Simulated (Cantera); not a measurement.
A freely propagating, adiabatic, planar premixed flame of 5.17 % CH₄, 1.55 % H₂, 16.3 % O₂, 62.0 % N₂, 15.0 % H₂O, equivalence ratio 0.68, unburnt at 573 K and 0.490 bar; mixture-averaged transport, grid criteria slope 0.08 and curve 0.16, no radiation.

Cantera simulation using GRI-Mech 3.0 (53 species, 325 reactions); the numbers are that mechanism's predictions, not measurements. Burning velocities carry a grid error of a few per cent, more on coarse grids.

Q: Predict: laminar burning velocity; thermal thickness; peak x(H₂O₂); peak x(O); peak x(CH₂O).

A: 
- laminar burning velocity = 56.4 cm/s
- thermal thickness = 1.16 mm
- peak x(H₂O₂) = 2.08e-5
- peak x(O) = 0.00199
- peak x(CH₂O) = 0.000627
